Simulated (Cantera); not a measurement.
An isothermal, constant-pressure homogeneous reactor starts with 1.76 % C2H4, 0.235 % O2, 98.0 % N2, equivalence ratio 22, at 1250 K and 1100000 Pa.

Cantera simulation using GRI-Mech 3.0 (53 species, 325 reactions); the numbers are that mechanism's predictions, not measurements. GRI-Mech 3.0 was tuned for natural gas; its chemistry of ethylene as a main component is partial and can be far from experiment. GRI-Mech 3.0 stops at C3 and has no aromatics, soot or wall deposition, so with more carbon than oxygen in the feed, carbon stays in small species such as C2H2 where larger ones or solid carbon would form.

Task: Predict: x(C2H4) at 200 s; x(H2O) at 200 s; x(CH4) at 200 s; x(CH3) at 200 s.

Result: 
```json
{
  "x(C2H4) at 200 s": "0.00273 (gas-phase equilibrium 0.000988)",
  "x(H2O) at 200 s": "0.000493 (gas-phase equilibrium 5.77e-9)",
  "x(CH4) at 200 s": "0.00757 (gas-phase equilibrium 0.00734)",
  "x(CH3) at 200 s": "3.11e-7 (gas-phase equilibrium 2.37e-7)"
}
```
